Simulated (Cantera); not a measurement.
Input (Python, Cantera) and output of one run.

```python
import numpy as np
import cantera as ct

gas_names = """
    CL TiCL4 CCL4 TiCL3 CL2
""".split()
cond_names = """
    TiC(s) TiC(L) C(gr) TiCL4(L) TiCL2(s)
""".split()


# ... load() reads the species with a 1 bar reference pressure and builds the phases ...
species = {s.name: s for s in load("nasa_gas.yaml", gas_names) + load("nasa_condensed.yaml", cond_names)}
# Each term lists the table entries of one substance; the one whose range holds T is used.
reactions = {
    '4 Cl(g) + TiC = C + TiCl4(g)':
        [(-4, ['CL']), (-1, ['TiC(s)', 'TiC(L)']), (1, ['C(gr)']), (1, ['TiCL4'])],
    'TiC + TiCl4 = C + 2 TiCl2':
        [(-1, ['TiC(s)', 'TiC(L)']), (-1, ['TiCL4(L)']), (1, ['C(gr)']), (2, ['TiCL2(s)'])],
    '7 Cl(g) + TiC = CCl4(g) + TiCl3(g)':
        [(-7, ['CL']), (-1, ['TiC(s)', 'TiC(L)']), (1, ['CCL4']), (1, ['TiCL3'])],
    '2 CCl4(g) + 2 TiCl3(g) = 7 Cl2(g) + 2 TiC':
        [(-2, ['CCL4']), (-2, ['TiCL3']), (7, ['CL2']), (2, ['TiC(s)', 'TiC(L)'])],
}


def pick(names, T):
    return next(species[n] for n in names if species[n].thermo.min_temp <= T <= species[n].thermo.max_temp)


results = []
for label, terms in reactions.items():
    print(label)
    print("     T/K   dH/kJ  dS/(J/K)   dG/kJ   log10 K")
    for T in [400, 425, 450, 475, 500, 525]:
        used = [(nu, pick(names, T)) for nu, names in terms]
        dH = sum(nu * s.thermo.h(T) for nu, s in used) / 1e6
        dS = sum(nu * s.thermo.s(T) for nu, s in used) / 1e3
        dG = dH - T * dS / 1e3
        logK = -dG * 1e6 / (ct.gas_constant * T * np.log(10))
        results.append((label, T, dH, dS, dG, logK, [s.name for _, s in used]))
        print(f"{T:8g} {dH:8.1f} {dS:8.1f} {dG:8.1f} {logK:8.2f}")
```

It prints:

```
4 Cl(g) + TiC = C + TiCl4(g)
     T/K   dH/kJ  dS/(J/K)   dG/kJ   log10 K
     400  -1066.1   -329.5   -934.3   122.00
     425  -1066.5   -330.6   -926.0   113.81
     450  -1067.0   -331.7   -917.7   106.53
     475  -1067.4   -332.7   -909.4   100.01
     500  -1067.9   -333.6   -901.1    94.14
     525  -1068.4   -334.5   -892.8    88.82
TiC + TiCl4 = C + 2 TiCl2
     T/K   dH/kJ  dS/(J/K)   dG/kJ   log10 K
     400    -45.7   -104.9     -3.7     0.49
     425    -46.4   -106.6     -1.1     0.13
     450    -47.1   -108.1      1.6    -0.19
     475    -47.7   -109.6      4.3    -0.48
     500    -48.3   -110.9      7.1    -0.74
     525    -49.0   -112.1      9.9    -0.98
7 Cl(g) + TiC = CCl4(g) + TiCl3(g)
     T/K   dH/kJ  dS/(J/K)   dG/kJ   log10 K
     400  -1303.1   -562.1  -1078.2   140.80
     425  -1303.8   -563.8  -1064.1   130.79
     450  -1304.4   -565.3  -1050.0   121.88
     475  -1305.1   -566.8  -1035.9   113.91
     500  -1305.8   -568.1  -1021.7   106.73
     525  -1306.4   -569.4  -1007.5   100.24
2 CCl4(g) + 2 TiCl3(g) = 7 Cl2(g) + 2 TiC
     T/K   dH/kJ  dS/(J/K)   dG/kJ   log10 K
     400    901.1    353.4    759.7   -99.21
     425    900.8    352.7    750.9   -92.29
     450    900.5    352.0    742.1   -86.14
     475    900.2    351.3    733.3   -80.64
     500    899.8    350.6    724.5   -75.69
     525    899.5    349.9    715.8   -71.21
```

Standard-state values (1 bar) from the NASA 1993 polynomials, evaluated with Cantera. TiC: taken at fixed stoichiometry. Condensed species are held in their standard states even where they would react or evaporate.
